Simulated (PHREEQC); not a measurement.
Part of a PHREEQC output (ion-association model, phreeqc.dat) (species under 1e-09 mol/kgw left out):

```
Initial solution 1.

-----------------------------Solution composition------------------------------

	Elements           Molality       Moles

	Cl                1.100e-02   1.100e-02
	Fe(2)             6.000e-05   6.000e-05
	Mn(2)             2.100e-03   2.100e-03
	S(6)              2.160e-03   2.160e-03

----------------------------Description of solution----------------------------

                                       pH  =   2.038      Charge balance
                                       pe  =   4.000
    Specific Conductance (µS/cm,  25°C)  = 4406
                        Density (g/cm³)  =   0.99756
                               Volume (L)  =   1.00318
                        Activity of water  =   1.000
                 Ionic strength (mol/kgw)  =   1.739e-02
                       Mass of water (kg)  =   1.000e+00
                 Total alkalinity (eq/kg)  =  -1.100e-02
                       Temperature (°C)  =  25.00
                  Electrical balance (eq)  =   2.602e-18
 Percent error, 100*(Cat-|An|)/(Cat+|An|)  =   0.00
                               Iterations  =  10
                                  Total H  = 1.110234e+02
                                  Total O  = 5.551486e+01

----------------------------Distribution of species----------------------------

                                               Log       Log       Log    mole V
   Species          Molality    Activity  Molality  Activity     Gamma  cm³/mol

   H+              1.024e-02   9.162e-03    -1.990    -2.038    -0.048      0.00
   H2O             5.551e+01   9.996e-01     1.744    -0.000     0.000     18.07
Cl            1.100e-02
   Cl-             1.095e-02   9.583e-03    -1.961    -2.018    -0.058     18.17
   MnCl+           5.139e-05   4.525e-05    -4.289    -4.344    -0.055     -3.02
   FeCl+           5.049e-07   4.431e-07    -6.297    -6.354    -0.057     (0)
   MnCl2           1.885e-07   1.893e-07    -6.725    -6.723     0.002     85.89
Fe(2)         6.000e-05
   Fe+2            5.476e-05   3.349e-05    -4.262    -4.475    -0.214    -21.84
   FeSO4           4.429e-06   4.446e-06    -5.354    -5.352     0.002     18.97
   FeCl+           5.049e-07   4.431e-07    -6.297    -6.354    -0.057     (0)
   FeHSO4+         3.052e-07   2.678e-07    -6.515    -6.572    -0.057     (0)
Mn(2)         2.100e-03
   Mn+2            1.895e-03   1.159e-03    -2.722    -2.936    -0.214    -19.50
   MnSO4           1.533e-04   1.539e-04    -3.815    -3.813     0.002     22.54
   MnCl+           5.139e-05   4.525e-05    -4.289    -4.344    -0.055     -3.02
   MnCl2           1.885e-07   1.893e-07    -6.725    -6.723     0.002     85.89
S(6)          2.160e-03
   SO4-2           1.244e-03   7.465e-04    -2.905    -3.127    -0.222     14.89
   HSO4-           7.578e-04   6.650e-04    -3.120    -3.177    -0.057     40.37
   MnSO4           1.533e-04   1.539e-04    -3.815    -3.813     0.002     22.54
   FeSO4           4.429e-06   4.446e-06    -5.354    -5.352     0.002     18.97
   FeHSO4+         3.052e-07   2.678e-07    -6.515    -6.572    -0.057     (0)

------------------------------Saturation indices-------------------------------

  Phase               SI** log IAP   log K(298 K,   1 atm)

  H2(g)           -12.12    -15.23   -3.10  H2
  H2O(g)           -1.50     -0.00    1.50  H2O
  Hausmannite     -45.53     15.50   61.03  Mn3O4
  Manganite       -18.16      7.18   25.34  MnOOH
  Melanterite      -5.39     -7.60   -2.21  FeSO4:7H2O
  O2(g)           -59.04    -61.93   -2.89  O2
  Pyrochroite     -14.06      1.14   15.20  Mn(OH)2
  Pyrolusite      -28.16     13.22   41.38  MnO2:H2O

**For a gas, SI = log10(fugacity). Fugacity = pressure * phi / 1 atm.
  For ideal gases, phi = 1.
```

Problem. What share of the Mn does its main species hold, and what mean charge does dissolved Mn carry?

Solution. Mn+2 holds 90 % of the Mn; over all its species the charge per Mn is 1.83.

No solid was allowed to form. Rows of some solids may be left out of the saturation table. The pe isn't typed and stays at its default of 4, so the indices of metals, sulfur and redox gases mean little.
